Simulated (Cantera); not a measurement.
An isothermal, constant-pressure homogeneous reactor starts with 49.8 % CH4, 47.3 % CO2, 2.94 % N2, at 1400 K and 0.240 bar.

Model: GRI-Mech 3.0 (53 species, 325 reactions), integrated in Cantera.

Problem. Predict: x(CH4) at 20.0 s; x(CO2) at 20.0 s; x(CH2CO) at 20.0 s; x(H2O) at 20.0 s; x(CH3) at 20.0 s.

Solution. 
```
Quantity                                              Value
------------------  ---------------------------------------
x(CH4) at 20.0 s      0.145 (gas-phase equilibrium 0.00798)
x(CO2) at 20.0 s      0.174 (gas-phase equilibrium 2.94e-6)
x(CH2CO) at 20.0 s  2.47e-5 (gas-phase equilibrium 6.27e-8)
x(H2O) at 20.0 s      0.177 (gas-phase equilibrium 6.48e-6)
x(CH3) at 20.0 s    3.98e-5 (gas-phase equilibrium 2.28e-6)
```
